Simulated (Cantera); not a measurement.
**Thermodynamics of silicon etching in halogen gases, feed Si + HBr + N2 + Br2**

Input: 1 mol Si, 4.4 mol HBr, 2.9 mol N2, 2 mol Br2, held at 17.0 mbar.

Cantera equilibrium calculation (NASA polynomials, part measured and part estimated; ideal gas, pure solids and liquids). Candidate condensed phases: Br2, Si, Si3N4; 28 gas species. The tables' values for SiBr3 are old estimates; treat these amounts as uncertain. Kinetics and transport are ignored.

From 1350 K to 1625 K nothing is condensed. The main Si-bearing gas is SiBr4 at 1350 K and SiBr2 at 1625 K.

```tsv
T (K)	log p HBr	log p N2	log p Br	log p SiBr4	log p SiBr2	log p SiBr3
1350	-2.06	-2.23	-3.44	-2.72	-4.33	-4.28
1375	-2.07	-2.23	-3.35	-2.73	-4.12	-4.16
1400	-2.07	-2.24	-3.25	-2.75	-3.93	-4.06
1425	-2.07	-2.24	-3.16	-2.77	-3.76	-3.96
1450	-2.08	-2.25	-3.07	-2.80	-3.61	-3.88
1475	-2.08	-2.25	-2.98	-2.84	-3.47	-3.81
1500	-2.09	-2.26	-2.89	-2.89	-3.35	-3.76
1525	-2.10	-2.26	-2.81	-2.95	-3.24	-3.72
1550	-2.11	-2.27	-2.74	-3.03	-3.15	-3.69
1575	-2.11	-2.28	-2.67	-3.13	-3.07	-3.68
1600	-2.12	-2.29	-2.61	-3.25	-3.00	-3.69
1625	-2.13	-2.30	-2.57	-3.39	-2.95	-3.72
```
log p: log10 of the partial pressure in bar; nothing condenses.
